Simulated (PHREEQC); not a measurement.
Solution (25 °C): 0.00097 mol/kgw BaCl2, 0.00049 mol/kgw Na2SO4 and 0.00025 mol/kgw MgSO4. Closed to the air; pH follows from the charge balance.

Equilibrium calculation in PHREEQC: ion-association model, wateq4f.dat.

This is a speciation only: nothing precipitates in the calculation.

Question: What ionic strength does the model give?

Answer: ionic strength 0.00476 mol/kgw.

Question: In which forms is Ba present?

Answer: Ba+2 86 %, BaSO4 14 % of the Ba.

Saturation is exceeded, for instance for Barite; the values hold only as long as no solid forms. Complexes and solids missing from the database can't appear.
